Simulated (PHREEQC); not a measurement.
Predominance of Cd at 25 °C: total Cd 2e-06 mol/kgw, S(6) 0.046, in an inert sodium salt; pH is set by adding NaOH or an inert acid, and the ionic strength runs from 0.15 to 0.32 mol/kgw over the map. No CO2 enters from the air. The second axis is pe, inside the stability field of water, with full redox equilibrium. Only these solids could form: Cd(OH)2, Greenockite, CdMetal.  Each point names the form that holds most of the Cd.

Computed with PHREEQC (ion-association model, wateq4f.dat).

At pe = 14, how does the predominant form change with pH (grid from 1 to 6, step 1)?

Cd+2 at pH 1 to 3; CdSO4 (aq) at pH 4 to 6.

At pe = -8.5, how does the predominant form change with pH (grid from 9 to 13, step 1)?

Greenockite (solid) at pH 9 to 12; Cd(OH)2 (solid) at pH 13.

Phases and species missing from the database can't appear, and slow reactions may keep a real system off this map.
